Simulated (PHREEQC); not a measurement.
Part of a PHREEQC output (ion-association model, wateq4f.dat) (species under 1e-09 mol/kgw left out):

```
Initial solution 1.

-----------------------------Solution composition------------------------------

	Elements           Molality       Moles

	Cl                6.000e-02   6.000e-02
	N(5)              9.200e-02   9.200e-02
	Na                2.000e-03   2.000e-03
	Pb                4.600e-02   4.600e-02
	S(6)              1.400e-02   1.400e-02
	Zn                2.900e-02   2.900e-02

----------------------------Description of solution----------------------------

                                       pH  =   1.718      Charge balance
                                       pe  =   4.000
                        Activity of water  =   0.996
                 Ionic strength (mol/kgw)  =   1.891e-01
                       Mass of water (kg)  =   1.000e+00
                 Total alkalinity (eq/kg)  =  -2.800e-02
                       Temperature (°C)  =  39.00
                  Electrical balance (eq)  =  -4.094e-17
 Percent error, 100*(Cat-|An|)/(Cat+|An|)  =  -0.00
                               Iterations  =  13
                                  Total H  = 1.110404e+02
                                  Total O  = 5.583822e+01

----------------------------Distribution of species----------------------------

                                               Log       Log       Log    mole V
   Species          Molality    Activity  Molality  Activity     Gamma  cm³/mol

   H+              2.407e-02   1.916e-02    -1.618    -1.718    -0.099      0.00
   H2O             5.551e+01   9.960e-01     1.744    -0.002     0.000     18.15
Cl            6.000e-02
   Cl-             4.320e-02   3.069e-02    -1.364    -1.513    -0.148     (0)
   PbCl+           1.422e-02   1.057e-02    -1.847    -1.976    -0.129     (0)
   ZnCl+           1.685e-03   1.208e-03    -2.773    -2.918    -0.144     (0)
   PbCl2           3.833e-04   4.004e-04    -3.416    -3.398     0.019     (0)
   ZnCl2           3.923e-05   4.097e-05    -4.406    -4.387     0.019     (0)
   PbCl3-          1.426e-05   1.060e-05    -4.846    -4.975    -0.129     (0)
   ZnCl3-          2.132e-06   1.529e-06    -5.671    -5.816    -0.144     (0)
   PbCl4-2         5.656e-07   1.726e-07    -6.247    -6.763    -0.515     (0)
   ZnCl4-2         8.846e-08   2.615e-08    -7.053    -7.583    -0.529     (0)
N(5)          9.200e-02
   NO3-            8.474e-02   5.877e-02    -1.072    -1.231    -0.159     (0)
   PbNO3+          7.259e-03   5.395e-03    -2.139    -2.268    -0.129     (0)
Na            2.000e-03
   Na+             1.988e-03   1.473e-03    -2.702    -2.832    -0.130     (0)
   NaSO4-          1.200e-05   8.936e-06    -4.921    -5.049    -0.128     (0)
Pb            4.600e-02
   Pb+2            2.034e-02   6.207e-03    -1.692    -2.207    -0.515     (0)
   PbCl+           1.422e-02   1.057e-02    -1.847    -1.976    -0.129     (0)
   PbNO3+          7.259e-03   5.395e-03    -2.139    -2.268    -0.129     (0)
   PbSO4           3.716e-03   3.881e-03    -2.430    -2.411     0.019     (0)
   PbCl2           3.833e-04   4.004e-04    -3.416    -3.398     0.019     (0)
   Pb(SO4)2-2      7.422e-05   2.265e-05    -4.129    -4.645    -0.515     (0)
   PbCl3-          1.426e-05   1.060e-05    -4.846    -4.975    -0.129     (0)
   PbCl4-2         5.656e-07   1.726e-07    -6.247    -6.763    -0.515     (0)
   Pb2OH+3         1.263e-08   8.741e-10    -7.899    -9.058    -1.160     (0)
   PbOH+           8.464e-09   6.291e-09    -8.072    -8.201    -0.129     (0)
S(6)          1.400e-02
   HSO4-           3.927e-03   2.858e-03    -2.406    -2.544    -0.138     (0)
   SO4-2           3.828e-03   1.112e-03    -2.417    -2.954    -0.537     (0)
   PbSO4           3.716e-03   3.881e-03    -2.430    -2.411     0.019     (0)
   ZnSO4           2.243e-03   2.343e-03    -2.649    -2.630     0.019     (0)
   Pb(SO4)2-2      7.422e-05   2.265e-05    -4.129    -4.645    -0.515     (0)
   Zn(SO4)2-2      6.261e-05   1.911e-05    -4.203    -4.719    -0.515     (0)
   NaSO4-          1.200e-05   8.936e-06    -4.921    -5.049    -0.128     (0)
Zn            2.900e-02
   Zn+2            2.497e-02   8.109e-03    -1.603    -2.091    -0.488     (0)
   ZnSO4           2.243e-03   2.343e-03    -2.649    -2.630     0.019     (0)
   ZnCl+           1.685e-03   1.208e-03    -2.773    -2.918    -0.144     (0)
   Zn(SO4)2-2      6.261e-05   1.911e-05    -4.203    -4.719    -0.515     (0)
   ZnCl2           3.923e-05   4.097e-05    -4.406    -4.387     0.019     (0)
   ZnCl3-          2.132e-06   1.529e-06    -5.671    -5.816    -0.144     (0)
   ZnCl4-2         8.846e-08   2.615e-08    -7.053    -7.583    -0.529     (0)
   ZnOH+           1.715e-09   1.275e-09    -8.766    -8.895    -0.129     (0)

------------------------------Saturation indices-------------------------------

  Phase               SI** log IAP   log K(312 K,   1 atm)

  Anglesite         2.56     -5.16   -7.72  PbSO4
  Bianchite        -3.29     -5.06   -1.77  ZnSO4:6H2O
  Cotunnite        -0.65     -5.23   -4.59  PbCl2
  Goslarite        -3.21     -5.06   -1.85  ZnSO4:7H2O
  H2(g)           -11.44    -14.64   -3.21  H2
  H2O(g)           -1.17     -0.00    1.16  H2O
  Halite           -5.96     -4.34    1.61  NaCl
  Larnakite        -3.44     -3.93   -0.49  PbO:PbSO4
  Litharge        -10.96      1.23   12.18  PbO
  Massicot        -11.13      1.23   12.36  PbO
  Minium          -55.20     15.11   70.31  Pb3O4
  Mirabilite       -8.15     -8.63   -0.49  Na2SO4:10H2O
  O2(g)           -55.80    -58.78   -2.98  O2
  Pb(OH)2          -6.47      1.22    7.69  Pb(OH)2
  Pb2O(OH)2       -23.75      2.45   26.20  PbO:Pb(OH)2
  Pb2O3           -47.15     13.89   61.04  Pb2O3
  Pb3O2SO4        -12.43     -2.71    9.72  PbSO4:2PbO
  Pb4(OH)6SO4     -22.59     -1.49   21.10  Pb4(OH)6SO4
  Pb4O3SO4        -22.43     -1.48   20.95  PbSO4:3PbO
  PbMetal         -14.49    -10.21    4.28  Pb
  PbO:0.3H2O      -11.75      1.23   12.98  PbO:0.33H2O
  Plattnerite     -34.31     12.66   46.97  PbO2
  Thenardite       -8.42     -8.62   -0.20  Na2SO4
  Zincite(c)       -9.08      1.34   10.42  ZnO
  Zincosite        -7.42     -5.04    2.38  ZnSO4
  Zn(NO3)2:6H2O    -8.18     -4.56    3.62  Zn(NO3)2:6H2O
  Zn(OH)2-a       -11.11      1.34   12.45  Zn(OH)2
  Zn(OH)2-b       -10.41      1.34   11.75  Zn(OH)2
  Zn(OH)2-c       -10.86      1.34   12.20  Zn(OH)2
  Zn(OH)2-e       -10.16      1.34   11.50  Zn(OH)2
  Zn(OH)2-g       -10.37      1.34   11.71  Zn(OH)2
  Zn2(OH)2SO4     -11.20     -3.70    7.50  Zn2(OH)2SO4
  Zn2(OH)3Cl      -15.75     -0.55   15.20  Zn2(OH)3Cl
  Zn3O(SO4)2      -25.73     -8.75   16.98  ZnO:2ZnSO4
  Zn4(OH)6SO4     -29.42     -1.02   28.40  Zn4(OH)6SO4
  Zn5(OH)8Cl2     -38.25      0.25   38.50  Zn5(OH)8Cl2
  ZnCl2           -11.57     -5.12    6.46  ZnCl2
  ZnMetal         -34.64    -10.09   24.55  Zn
  ZnO(a)           -9.97      1.34   11.31  ZnO
  ZnSO4:H2O        -4.13     -5.05   -0.92  ZnSO4:H2O

**For a gas, SI = log10(fugacity). Fugacity = pressure * phi / 1 atm.
  For ideal gases, phi = 1.
```

What share of the N does its main species hold, and what mean charge does dissolved N carry?

NO3- holds 92 % of the N; over all its species the charge per N is -0.84.

This is a speciation only: nothing precipitates in the calculation. Examples of supersaturated solids here: Anglesite. Others may be too. At this temperature some constants are extrapolated from 25 °C, and those without enthalpy data are left unchanged. Rows of some solids may be left out of the saturation table. The pe isn't typed and stays at its default of 4, so the indices of metals, sulfur and redox gases mean little. Solids whose constants lack an enthalpy keep their 25 °C log K in the table.
